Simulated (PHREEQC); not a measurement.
Part of a PHREEQC output (ion-association model, phreeqc.dat) (species under 1e-09 mol/kgw left out):

```
Initial solution 1.

-----------------------------Solution composition------------------------------

	Elements           Molality       Moles

	Mn(2)             5.200e-04   5.200e-04
	S(6)              1.465e-01   1.465e-01
	Zn                1.100e-01   1.100e-01

----------------------------Description of solution----------------------------

                                       pH  =   1.514      Charge balance
                                       pe  =   4.000
    Specific Conductance (µS/cm,   5°C)  = 11603
                        Density (g/cm³)  =   1.02034
                               Volume (L)  =   1.00101
                        Activity of water  =   0.996
                 Ionic strength (mol/kgw)  =   2.749e-01
                       Mass of water (kg)  =   1.000e+00
                 Total alkalinity (eq/kg)  =  -7.200e-02
                       Temperature (°C)  =   5.00
                  Electrical balance (eq)  =  -4.507e-12
 Percent error, 100*(Cat-|An|)/(Cat+|An|)  =  -0.00
                               Iterations  =  10
                                  Total H  = 1.110844e+02
                                  Total O  = 5.609230e+01

----------------------------Distribution of species----------------------------

                                               Log       Log       Log    mole V
   Species          Molality    Activity  Molality  Activity     Gamma  cm³/mol

   H+              3.876e-02   3.063e-02    -1.412    -1.514    -0.102      0.00
   H2O             5.551e+01   9.961e-01     1.744    -0.002     0.000     18.02
Mn(2)         5.200e-04
   Mn+2            3.661e-04   1.126e-04    -3.436    -3.949    -0.512    -18.04
   MnSO4           1.539e-04   1.640e-04    -3.813    -3.785     0.027     34.89
S(6)          1.465e-01
   SO4-2           4.586e-02   1.233e-02    -1.339    -1.909    -0.570     11.83
   ZnSO4           3.679e-02   3.919e-02    -1.434    -1.407     0.027     26.19
   HSO4-           3.324e-02   2.469e-02    -1.478    -1.608    -0.129     38.59
   Zn(SO4)2-2      1.524e-02   4.634e-03    -1.817    -2.334    -0.517    -31.75
   MnSO4           1.539e-04   1.640e-04    -3.813    -3.785     0.027     34.89
Zn            1.100e-01
   Zn+2            5.797e-02   1.599e-02    -1.237    -1.796    -0.559    -22.97
   ZnSO4           3.679e-02   3.919e-02    -1.434    -1.407     0.027     26.19
   Zn(SO4)2-2      1.524e-02   4.634e-03    -1.817    -2.334    -0.517    -31.75

------------------------------Saturation indices-------------------------------

  Phase               SI** log IAP   log K(278 K,   1 atm)

  H2(g)           -11.05    -14.08   -3.03  H2
  H2O(g)           -2.06     -0.00    2.06  H2O
  Hausmannite     -58.08      8.26   66.33  Mn3O4
  Manganite       -20.75      4.59   25.34  MnOOH
  O2(g)           -68.42    -71.13   -2.71  O2
  Pyrochroite     -16.12     -0.92   15.20  Mn(OH)2
  Pyrolusite      -34.71     10.10   44.81  MnO2:H2O
  Zn(OH)2(e)      -10.27      1.23   11.50  Zn(OH)2

**For a gas, SI = log10(fugacity). Fugacity = pressure * phi / 1 atm.
  For ideal gases, phi = 1.
```

Problem. What share of the Zn does its main species hold, and what mean charge does dissolved Zn carry?

Solution. Zn+2 holds 53 % of the Zn; over all its species the charge per Zn is 0.78.

No solid was allowed to form. Constants without temperature data keep their 25 °C values here. Rows of some solids may be left out of the saturation table. The pe isn't typed and stays at its default of 4, so the indices of metals, sulfur and redox gases mean little. The printed conductance leaves out ions that have no diffusion coefficient in the database. Solids whose constants lack an enthalpy keep their 25 °C log K in the table.
